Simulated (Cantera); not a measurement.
**Reactions in the system H-N-O-Zr**

Standard-state values (1 bar) from the NASA 1993 polynomials, evaluated with Cantera. Values are per mole of reaction as written; species without (g) are pure solids or liquids, kept so even where they would boil at 1 bar.

3 H₂O₂(g) + 5 Zr + 2 NO₂(g) = 2 NH₃(g) + 5 ZrO₂(g)

```csv
T (K),ΔH° (kJ),ΔS° (J/K),ΔG° (kJ),log10 K,condensed phases
300,-1182.3,375.8,-1295.1,225.49,Zr(α)
1898,-1277.1,283.4,-1814.9,49.95,Zr(β)
2048,-1288.4,277.6,-1857.0,47.36,Zr(β)
2198,-1407.9,221.4,-1894.6,45.02,Zr(l)
2348,-1425.3,213.8,-1927.2,42.87,Zr(l)
2498,-1442.9,206.5,-1958.7,40.96,Zr(l)
2648,-1460.5,199.6,-1989.2,39.24,Zr(l)
2798,-1478.4,193.1,-2018.6,37.68,Zr(l)
2948,-1496.3,186.8,-2047.1,36.27,Zr(l)
```
